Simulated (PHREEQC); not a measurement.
Synthetic water in mmol/kgw, 25 °C, pH 2.89, pe 10.2:

```json
[
 {"constituent": "Na", "mmol/kgw": "3.26"},
 {"constituent": "K", "mmol/kgw": "0.997"},
 {"constituent": "Ca", "mmol/kgw": "1.81"},
 {"constituent": "Mg", "mmol/kgw": "2.92"},
 {"constituent": "Cl", "mmol/kgw": "1.27"},
 {"constituent": "S(6)", "mmol/kgw": "7.51"},
 {"constituent": "Si", "mmol/kgw": "0.00658"},
 {"constituent": "Zn", "mmol/kgw": "0.0172"},
 {"constituent": "Ba", "mmol/kgw": "0.02"},
 {"constituent": "O(0) (counted as O atoms)", "mmol/kgw": "0.144"},
 {"constituent": "Mn(2)", "mmol/kgw": "0.0701"},
 {"constituent": "N(5)", "mmol/kgw": "0.149"}
]
```

Valence states are taken as typed.

Computed with PHREEQC (ion-association model, wateq4f.dat).

Question: The ionic strength comes out as 0.0218 mol/kgw. What activity coefficients do SO4-2, Cl-, K+, Ba+2, Na+ get?

Answer: SO4-2 0.57, Cl- 0.86, K+ 0.86, Ba+2 0.57, Na+ 0.87.

No solid was allowed to form. Saturation is exceeded, for instance for Barite; the values hold only as long as no solid forms. Complexes and solids missing from the database can't appear.
